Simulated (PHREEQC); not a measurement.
0.67 mol of Quartz (SiO2) reacts with 1 kg of water at 80 °C by the database's rate law, with 8.8 m² per mol, salt factor 1. Oxygen alone is held at its pressure in air (log pO2 = -0.68). No CO2 enters from the air. No other solid was allowed to form.

All values are PHREEQC results (ion-association model, phreeqc.dat), not measurements.

```csv
time (s),pH,dissolved Si (mol/kgw),SI of Quartz
1880000,6.27,6.02e-5,-0.92
3750000,6.24,0.000113,-0.65
5620000,6.23,0.000160,-0.50
7500000,6.21,0.000201,-0.40
9380000,6.20,0.000237,-0.33
1.12e7,6.19,0.000269,-0.27
1.31e7,6.18,0.000297,-0.23
1.50e7,6.18,0.000322,-0.20
1.69e7,6.17,0.000344,-0.17
1.88e7,6.16,0.000363,-0.14
2.06e7,6.16,0.000380,-0.12
2.25e7,6.16,0.000395,-0.11
2.44e7,6.15,0.000408,-0.09
2.62e7,6.15,0.000420,-0.08
2.81e7,6.15,0.000430,-0.07
3.00e7,6.14,0.000439,-0.06
```

Complexes and solids missing from the database can't appear. At this temperature some constants are extrapolated from 25 °C, and those without enthalpy data are left unchanged.
